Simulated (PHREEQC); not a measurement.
## Brine: an equilibrium model

Solution (25 °C): 1.4 mol/kgw NaBr, 0.026 mol/kgw K2SO4 and 2.3e-05 mol/kgw H4SiO4. It is in equilibrium with CO2 at log p = 0 (atm). Otherwise closed; pH follows from the charge balance.

Computed with PHREEQC (Pitzer model, pitzer.dat).

Task: Give the saturation index SI = log(IAP/K) of Mirabilite (Na2SO4:10H2O), Arcanite (K2SO4), Nahcolite (NaHCO3), Thenardite (Na2SO4), Kalicinite (KHCO3), SiO2(a) (SiO2), before anything precipitates. Which could form?

Result: Mirabilite -1.87; Arcanite -4.04; Nahcolite -3.64; Thenardite -2.59; Kalicinite -5.96; SiO2(a) -1.86. All of them are undersaturated. (pH 3.76.)

In brines, pH and single-ion activities rest on the MacInnes convention.
